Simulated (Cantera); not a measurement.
Feed: 1 mol C₂H₅OH, 4 mol H₂O, 2.6 mol N₂, held at 723 K and 0.105 Torr.

Cantera equilibrium calculation (NASA polynomials, part measured and part estimated; ideal gas, pure solids and liquids). The numbers say what is thermodynamically allowed, not how fast it happens.

| species | before | after |
|---|---|---|
| H₂ | 0.465 | 0.397 |
| N₂ | 0.224 | 0.271 |
| H₂O | 0.139 | 0.228 |
| CO | 0.0525 | 0.0193 |
| CO₂ | 0.120 | 0.0848 |
Gas species are given as mole fractions.

Task: Name the change that produced these shifts.
(A) temperature from 723 K to 950 K
(B) C₂H₅OH replaced by CH₄
(C) H₂O from 4 to 1 mol
(D) temperature from 723 K to 1775 K

Result: B, C₂H₅OH replaced by CH₄
